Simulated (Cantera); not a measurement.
Cantera run, input and output.

```python
import numpy as np
import cantera as ct

gas = ct.Solution("gri30.yaml")
gas.TPX = 2200, 74000, {'CH4': 1, 'H2O': 0.86, 'H2': 1.8}
reactor = ct.IdealGasConstPressureReactor(gas, energy="off", clone=False)
net = ct.ReactorNet([reactor])
net.rtol, net.atol = 1e-08, 1e-18
show = ['CH4', 'H2O', 'H2', 'HO2', 'CH3', 'CH2O', 'H2O2']
times = np.geomspace(0.0004, 200, 15)

steps = ct.SolutionArray(gas, extra=["t"])
rows = []
print(f"{'t/s':>10s}{'T/K':>9s}{'P/Pa':>11s}" + "".join(f"{s:>11s}" for s in show))
for t in times:
    while net.time < t:
        t_next = net.step()
        steps.append(gas.state, t=t_next)
    rows.append([np.interp(t, steps.t, y) for y in (steps.T, steps.P, *steps(*show).X.T)])
    print(f"{t:10.3e}{rows[-1][0]:9.1f}{rows[-1][1]:11.4g}" + "".join(f"{x:11.3e}" for x in rows[-1][2:]))
rate = np.gradient(steps.T, steps.t)
print("integrator steps:", len(steps.t))
if steps.T.max() > steps.T[0] + 200:
    print(f"time of steepest temperature rise: {steps.t[rate.argmax()]:.4e} s")
gas.TPX = 2200, 74000, {'CH4': 1, 'H2O': 0.86, 'H2': 1.8}
gas.equilibrate("TP")
print(f"equilibrium (TP): T = {gas.T:.1f} K  " + "  ".join(f"{s} {gas[s].X[0]:.3e}" for s in show))
```

It prints:

```
       t/s      T/K       P/Pa        CH4        H2O         H2        HO2        CH3       CH2O       H2O2
 4.000e-04   2200.0    7.4e+04  1.696e-02  1.612e-01  7.064e-01  8.448e-11  2.365e-03  7.086e-06  1.230e-10
 1.021e-03   2200.0    7.4e+04  1.022e-02  1.326e-01  7.305e-01  6.099e-11  1.461e-03  3.686e-06  8.702e-11
 2.607e-03   2200.0    7.4e+04  7.531e-03  9.168e-02  7.599e-01  2.884e-11  1.061e-03  1.804e-06  4.063e-11
 6.657e-03   2200.0    7.4e+04  4.742e-03  4.950e-02  7.900e-01  8.394e-12  6.593e-04  6.051e-07  1.161e-11
 1.700e-02   2200.0    7.4e+04  2.481e-03  1.961e-02  8.113e-01  1.332e-12  3.431e-04  1.500e-07  1.810e-12
 4.339e-02   2200.0    7.4e+04  1.109e-03  4.750e-03  8.221e-01  7.891e-14  1.531e-04  4.948e-08  1.061e-13
 1.108e-01   2200.0    7.4e+04  4.345e-04  3.424e-04  8.255e-01  4.124e-16  6.004e-05  3.847e-08  5.523e-16
 2.828e-01   2200.0    7.4e+04  3.205e-04  2.884e-06  8.258e-01  2.997e-20  4.430e-05  3.820e-08  3.928e-20
 7.221e-01   2200.0    7.4e+04  3.202e-04  2.193e-06  8.258e-01  1.746e-20  4.425e-05  3.820e-08  2.273e-20
 1.844e+00   2200.0    7.4e+04  3.202e-04  2.193e-06  8.258e-01  1.746e-20  4.425e-05  3.820e-08  2.273e-20
 4.707e+00   2200.0    7.4e+04  3.202e-04  2.193e-06  8.258e-01  1.746e-20  4.425e-05  3.820e-08  2.273e-20
 1.202e+01   2200.0    7.4e+04  3.202e-04  2.193e-06  8.258e-01  1.746e-20  4.425e-05  3.820e-08  2.273e-20
 3.068e+01   2200.0    7.4e+04  3.202e-04  2.193e-06  8.258e-01  1.746e-20  4.425e-05  3.820e-08  2.273e-20
 7.834e+01   2200.0    7.4e+04  3.202e-04  2.193e-06  8.258e-01  1.746e-20  4.425e-05  3.820e-08  2.273e-20
 2.000e+02   2200.0    7.4e+04  3.202e-04  2.193e-06  8.258e-01  1.746e-20  4.425e-05  3.820e-08  2.273e-20
integrator steps: 1532
equilibrium (TP): T = 2200.0 K  CH4 3.204e-04  H2O 2.207e-06  H2 8.258e-01  HO2 1.767e-20  CH3 4.429e-05  CH2O 3.820e-08  H2O2 2.301e-20
```

Cantera simulation using GRI-Mech 3.0 (53 species, 325 reactions); the numbers are that mechanism's predictions, not measurements.
